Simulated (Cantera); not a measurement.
A perfectly stirred reactor is fed with C₂H₄ : O₂ : N₂ = 1 : 5.26 : 19.8 (molar parts), equivalence ratio 0.57, at 3.65 atm; it is adiabatic with a 675 K inlet, and is followed from long to short residence time, starting on the burning branch (τ in s: 0.41, 0.19, 0.091, 0.043, 0.02, 0.0097, 0.0046, 0.0022, 0.001, 0.00049, 0.00023, 0.00011, 5.2e-05).

Computed with Cantera and GRI-Mech 3.0 (53 species, 325 reactions). GRI-Mech 3.0 was tuned for natural gas; its chemistry of ethylene as a main component is partial and can be far from experiment.

Predict: blow-out, bracketed by the residence times tried; x(C₂H₄) at τ = 0.410 s; x(O₂) at τ = 0.410 s; x(CH₂CO) at τ = 0.410 s; x(NO₂) at τ = 0.410 s; x(CO) at τ = 0.410 s; x(C₂H₄) at τ = 4.60 ms; x(O₂) at τ = 4.60 ms; x(CH₂CO) at τ = 4.60 ms; x(NO₂) at τ = 4.60 ms; x(CO) at τ = 4.60 ms.


```json
{
 "blow_out_bracketed_by_the_residence_times_tried": "burning at 52.0 µs, the shortest tried",
 "x(C₂H₄) at τ = 0.410 s": "3.01e-7",
 "x(O₂) at τ = 0.410 s": "0.0857",
 "x(CH₂CO) at τ = 0.410 s": "1.13e-7",
 "x(NO₂) at τ = 0.410 s": "2.85e-6",
 "x(CO) at τ = 0.410 s": "0.000278",
 "x(C₂H₄) at τ = 4.60 ms": "1.22e-5",
 "x(O₂) at τ = 4.60 ms": "0.0866",
 "x(CH₂CO) at τ = 4.60 ms": "6.74e-6",
 "x(NO₂) at τ = 4.60 ms": "2.70e-7",
 "x(CO) at τ = 4.60 ms": "0.00154"
}
```
